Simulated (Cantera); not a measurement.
## Adiabatic ignition

An adiabatic, constant-pressure homogeneous reactor starts with 2.59 % C₂H₄, 20.4 % O₂, 77.0 % N₂, equivalence ratio 0.38, at 1350 K and 10500 Torr.

Computed with Cantera and GRI-Mech 3.0 (53 species, 325 reactions). GRI-Mech 3.0 was tuned for natural gas; its chemistry of ethylene as a main component is partial and can be far from experiment. The pressure lies above the range GRI-Mech 3.0 was tuned for (to about 10 atm).

| t (s) | T (K) | x C₂H₄ | x O₂ | x H | x H₂O₂ | x CH₂O | x C₂H₆ | x C₂H₂ |
|---|---|---|---|---|---|---|---|---|
| 5.00e-6 | 1350 | 0.0259 | 0.204 | 4.77e-11 | <1e-12 | 9.73e-10 | <1e-12 | 1.48e-7 |
| 1.76e-5 | 1350 | 0.0259 | 0.204 | 7.15e-10 | 9.56e-12 | 2.75e-8 | 1.97e-12 | 5.21e-7 |
| 6.16e-5 | 2163 | <1e-12 | 0.128 | 0.000264 | 5.30e-7 | 1.44e-11 | <1e-12 | <1e-12 |
| 0.000216 | 2247 | <1e-12 | 0.126 | 1.50e-5 | 2.60e-7 | <1e-12 | <1e-12 | <1e-12 |
| 0.000760 | 2247 | <1e-12 | 0.126 | 1.50e-5 | 2.60e-7 | <1e-12 | <1e-12 | <1e-12 |
| 0.00267 | 2246 | <1e-12 | 0.126 | 1.49e-5 | 2.59e-7 | <1e-12 | <1e-12 | <1e-12 |
| 0.00937 | 2243 | <1e-12 | 0.125 | 1.45e-5 | 2.56e-7 | <1e-12 | <1e-12 | <1e-12 |
| 0.0329 | 2235 | <1e-12 | 0.123 | 1.36e-5 | 2.49e-7 | <1e-12 | <1e-12 | <1e-12 |
| 0.116 | 2226 | <1e-12 | 0.121 | 1.27e-5 | 2.42e-7 | <1e-12 | <1e-12 | <1e-12 |
| 0.406 | 2225 | <1e-12 | 0.121 | 1.26e-5 | 2.41e-7 | <1e-12 | <1e-12 | <1e-12 |
| 1.42 | 2225 | <1e-12 | 0.121 | 1.26e-5 | 2.41e-7 | <1e-12 | <1e-12 | <1e-12 |
| 5.00 | 2225 | <1e-12 | 0.121 | 1.26e-5 | 2.41e-7 | <1e-12 | <1e-12 | <1e-12 |
x: mole fraction; the columns are a selection and need not sum to one.

```yaml
time_of_steepest_temperature_rise: 51.8 µs
temperature at 5.00 s: 2225 K
equilibrium_temperature: 2225 K
x(C₂H₄) at 5.00 s: <1e-12 (gas-phase equilibrium <1e-12)
x(O₂) at 5.00 s: 0.121 (gas-phase equilibrium 0.121)
x(H) at 5.00 s: 1.26e-5 (gas-phase equilibrium 1.26e-5)
```
